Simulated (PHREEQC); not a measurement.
Part of a PHREEQC output (ion-association model, phreeqc.dat) (species under 1e-09 mol/kgw left out):

```
Initial solution 1.

-----------------------------Solution composition------------------------------

	Elements           Molality       Moles

	F                 6.400e-01   6.400e-01
	N(-3)             2.100e-01   2.100e-01

----------------------------Description of solution----------------------------

                                       pH  =   2.501      Charge balance
                                       pe  =   4.000
    Specific Conductance (µS/cm,  25°C)  = 17540
                        Density (g/cm³)  =   1.00315
                               Volume (L)  =   1.01319
                        Activity of water  =   0.987
                 Ionic strength (mol/kgw)  =   2.140e-01
                       Mass of water (kg)  =   1.000e+00
                 Total alkalinity (eq/kg)  =  -4.300e-01
                       Temperature (°C)  =  25.00
                  Electrical balance (eq)  =   1.264e-12
 Percent error, 100*(Cat-|An|)/(Cat+|An|)  =   0.00
                               Iterations  =   8
                                  Total H  = 1.122824e+02
                                  Total O  = 5.550622e+01

----------------------------Distribution of species----------------------------

                                               Log       Log       Log    mole V
   Species          Molality    Activity  Molality  Activity     Gamma  cm³/mol

   H+              3.969e-03   3.156e-03    -2.401    -2.501    -0.100      0.00
   H2O             5.551e+01   9.875e-01     1.744    -0.005     0.000     18.07
F             6.400e-01
   HF              3.102e-01   3.259e-01    -0.508    -0.487     0.021     12.50
   HF2-            1.158e-01   8.612e-02    -0.936    -1.065    -0.129     22.47
   F-              9.818e-02   6.887e-02    -1.008    -1.162    -0.154     -0.91
N(-3)         2.100e-01
   NH4+            2.100e-01   1.417e-01    -0.678    -0.849    -0.171     18.26
   NH3             2.435e-08   2.558e-08    -7.613    -7.592     0.021     24.42

------------------------------Saturation indices-------------------------------

  Phase               SI** log IAP   log K(298 K,   1 atm)

  H2(g)           -13.05    -16.15   -3.10  H2
  H2O(g)           -1.51     -0.01    1.50  H2O
  NH3(g)           -9.39     -7.59    1.80  NH3
  O2(g)           -57.19    -60.09   -2.89  O2

**For a gas, SI = log10(fugacity). Fugacity = pressure * phi / 1 atm.
  For ideal gases, phi = 1.
```

Q: What share of the F does its main species hold, and what mean charge does dissolved F carry?

A: HF holds 48 % of the F; over all its species the charge per F is -0.33.

This is a speciation only: nothing precipitates in the calculation. Rows of some solids may be left out of the saturation table. The pe isn't typed and stays at its default of 4, so the indices of metals, sulfur and redox gases mean little. The printed conductance leaves out ions that have no diffusion coefficient in the database.
